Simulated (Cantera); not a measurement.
Cantera run:

```python
import numpy as np
import cantera as ct

gas_names = [...]  # 109 gases of nasa_gas.yaml made of C, Cl, H, Si
cond_names = """
    C(gr) C6H6(L) C7H8(L) C8H18(L),n-octa Si(cr) Si(L) SiC(b)
""".split()


# ... load() reads the species with a 1 bar reference pressure and builds the phases ...
atoms = {
    'CH3SiCl3': {'C': 1, 'H': 3, 'Si': 1, 'CL': 3},
    'C2H4': {'C': 2, 'H': 4},
    'H2': {'H': 2},
    'HCl': {'H': 1, 'CL': 1},
}
top_T = {'C(gr)': 4500, 'SiC(b)': 3050}  # K; cautious upper limits of use, not melting points


# ... equilibrate(T, P, feed) seeds the gas with the atoms and calls Mixture.equilibrate('TP', solver="gibbs", rtol=1e-10, max_steps=50000) ...
results = []
P = 10000  # Pa
for T in [1548, 1573, 1598, 1623, 1648, 1673, 1698, 1723, 1748, 1773, 1798, 1823, 1848]:
    for m in [7.5, 15, 23, 30, 38, 45, 53, 61, 68, 76, 83, 91]:
        feed = {'CH3SiCl3': 1, 'C2H4': 0.0068, 'H2': m, 'HCl': 0.019}  # mol
        mix = equilibrate(T, P, feed)
        results.append((T, P, feed, dict(zip(mix.species_names, mix.species_moles))))

for T, P, feed, n in results:
    print(f"{T:7g} {feed['H2']:10.4g}  " + (" + ".join(c for c in cond_names if n.get(c, 0) > 1e-12) or "gas only"))
```

Result:

```
   1548        7.5  C(gr) + SiC(b)
   1548         15  C(gr) + SiC(b)
   1548         23  C(gr) + SiC(b)
   1548         30  C(gr) + SiC(b)
   1548         38  C(gr) + SiC(b)
   1548         45  C(gr) + SiC(b)
   1548         53  C(gr) + SiC(b)
   1548         61  C(gr) + SiC(b)
   1548         68  C(gr) + SiC(b)
   1548         76  SiC(b)
   1548         83  SiC(b)
   1548         91  SiC(b)
   1573        7.5  C(gr) + SiC(b)
   1573         15  C(gr) + SiC(b)
   1573         23  C(gr) + SiC(b)
   1573         30  C(gr) + SiC(b)
   1573         38  C(gr) + SiC(b)
   1573         45  C(gr) + SiC(b)
   1573         53  C(gr) + SiC(b)
   1573         61  C(gr) + SiC(b)
   1573         68  C(gr) + SiC(b)
   1573         76  C(gr) + SiC(b)
   1573         83  SiC(b)
   1573         91  SiC(b)
   1598        7.5  C(gr) + SiC(b)
   1598         15  C(gr) + SiC(b)
   1598         23  C(gr) + SiC(b)
   1598         30  C(gr) + SiC(b)
   1598         38  C(gr) + SiC(b)
   1598         45  C(gr) + SiC(b)
   1598         53  C(gr) + SiC(b)
   1598         61  C(gr) + SiC(b)
   1598         68  C(gr) + SiC(b)
   1598         76  C(gr) + SiC(b)
   1598         83  SiC(b)
   1598         91  SiC(b)
   1623        7.5  C(gr) + SiC(b)
   1623         15  C(gr) + SiC(b)
   1623         23  C(gr) + SiC(b)
   1623         30  C(gr) + SiC(b)
   1623         38  C(gr) + SiC(b)
   1623         45  C(gr) + SiC(b)
   1623         53  C(gr) + SiC(b)
   1623         61  C(gr) + SiC(b)
   1623         68  C(gr) + SiC(b)
   1623         76  C(gr) + SiC(b)
   1623         83  C(gr) + SiC(b)
   1623         91  SiC(b)
   1648        7.5  C(gr) + SiC(b)
   1648         15  C(gr) + SiC(b)
   1648         23  C(gr) + SiC(b)
   1648         30  C(gr) + SiC(b)
   1648         38  C(gr) + SiC(b)
   1648         45  C(gr) + SiC(b)
   1648         53  C(gr) + SiC(b)
   1648         61  C(gr) + SiC(b)
   1648         68  C(gr) + SiC(b)
   1648         76  C(gr) + SiC(b)
   1648         83  C(gr) + SiC(b)
   1648         91  SiC(b)
   1673        7.5  C(gr) + SiC(b)
   1673         15  C(gr) + SiC(b)
   1673         23  C(gr) + SiC(b)
   1673         30  C(gr) + SiC(b)
   1673         38  C(gr) + SiC(b)
   1673         45  C(gr) + SiC(b)
   1673         53  C(gr) + SiC(b)
   1673         61  C(gr) + SiC(b)
   1673         68  C(gr) + SiC(b)
   1673         76  C(gr) + SiC(b)
   1673         83  SiC(b)
   1673         91  SiC(b)
   1698        7.5  C(gr) + SiC(b)
   1698         15  C(gr) + SiC(b)
   1698         23  C(gr) + SiC(b)
   1698         30  C(gr) + SiC(b)
   1698         38  C(gr) + SiC(b)
   1698         45  C(gr) + SiC(b)
   1698         53  C(gr) + SiC(b)
   1698         61  C(gr) + SiC(b)
   1698         68  C(gr) + SiC(b)
   1698         76  C(gr) + SiC(b)
   1698         83  SiC(b)
   1698         91  SiC(b)
   1723        7.5  C(gr) + SiC(b)
   1723         15  C(gr) + SiC(b)
   1723         23  C(gr) + SiC(b)
   1723         30  C(gr) + SiC(b)
   1723         38  C(gr) + SiC(b)
   1723         45  C(gr) + SiC(b)
   1723         53  C(gr) + SiC(b)
   1723         61  C(gr) + SiC(b)
   1723         68  C(gr) + SiC(b)
   1723         76  SiC(b)
   1723         83  SiC(b)
   1723         91  SiC(b)
   1748        7.5  C(gr) + SiC(b)
   1748         15  C(gr) + SiC(b)
   1748         23  C(gr) + SiC(b)
   1748         30  C(gr) + SiC(b)
   1748         38  C(gr) + SiC(b)
   1748         45  C(gr) + SiC(b)
   1748         53  C(gr) + SiC(b)
   1748         61  C(gr) + SiC(b)
   1748         68  C(gr) + SiC(b)
   1748         76  SiC(b)
   1748         83  SiC(b)
   1748         91  SiC(b)
   1773        7.5  C(gr) + SiC(b)
   1773         15  C(gr) + SiC(b)
   1773         23  C(gr) + SiC(b)
   1773         30  C(gr) + SiC(b)
   1773         38  C(gr) + SiC(b)
   1773         45  C(gr) + SiC(b)
   1773         53  C(gr) + SiC(b)
   1773         61  C(gr) + SiC(b)
   1773         68  SiC(b)
   1773         76  SiC(b)
   1773         83  SiC(b)
   1773         91  SiC(b)
   1798        7.5  C(gr) + SiC(b)
   1798         15  C(gr) + SiC(b)
   1798         23  C(gr) + SiC(b)
   1798         30  C(gr) + SiC(b)
   1798         38  C(gr) + SiC(b)
   1798         45  C(gr) + SiC(b)
   1798         53  C(gr) + SiC(b)
   1798         61  SiC(b)
   1798         68  SiC(b)
   1798         76  SiC(b)
   1798         83  SiC(b)
   1798         91  SiC(b)
   1823        7.5  C(gr) + SiC(b)
   1823         15  C(gr) + SiC(b)
   1823         23  C(gr) + SiC(b)
   1823         30  C(gr) + SiC(b)
   1823         38  C(gr) + SiC(b)
   1823         45  C(gr) + SiC(b)
   1823         53  C(gr) + SiC(b)
   1823         61  SiC(b)
   1823         68  SiC(b)
   1823         76  SiC(b)
   1823         83  SiC(b)
   1823         91  SiC(b)
   1848        7.5  C(gr) + SiC(b)
   1848         15  C(gr) + SiC(b)
   1848         23  C(gr) + SiC(b)
   1848         30  C(gr) + SiC(b)
   1848         38  C(gr) + SiC(b)
   1848         45  C(gr) + SiC(b)
   1848         53  SiC(b)
   1848         61  SiC(b)
   1848         68  SiC(b)
   1848         76  SiC(b)
   1848         83  SiC(b)
   1848         91  SiC(b)
```

Method: chemical equilibrium by Gibbs-energy minimisation in Cantera with the NASA 1993 tables (ideal gas, pure condensed phases). The feed counts by its element totals alone. The tables' values for SiCl3 are old estimates.
